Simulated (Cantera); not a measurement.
Mixture: C2H4 : O2 : N2 = 1 : 5.88 : 22.1 (molar parts), at 1.50 bar, adiabatic and at constant pressure. Ignition delay is the time to a rise of 400 K.

Cantera simulation using GRI-Mech 3.0 (53 species, 325 reactions); the numbers are that mechanism's predictions, not measurements. GRI-Mech 3.0 was tuned for natural gas; its chemistry of ethylene as a main component is partial and can be far from experiment. Where the delays flatten at high temperature, the 400 K rule measures the pace of heat release, not the induction time.

### Question
What does this change do: pressure from 1.50 bar to 1.01 bar?

### Answer
| quantity | before | after |
|---|---|---|
| delay at 1100 K | 5.64 ms | 4.61 ms |
| delay at 1200 K | 0.358 ms | 0.351 ms |
| delay at 1300 K | 94.2 µs | 0.122 ms |
| delay at 1400 K | 47.4 µs | 65.7 µs |
| delay at 1500 K | 29.2 µs | 41.6 µs |
| apparent activation energy between 1450 and 1550 K | 80 kJ/mol | 76 kJ/mol |
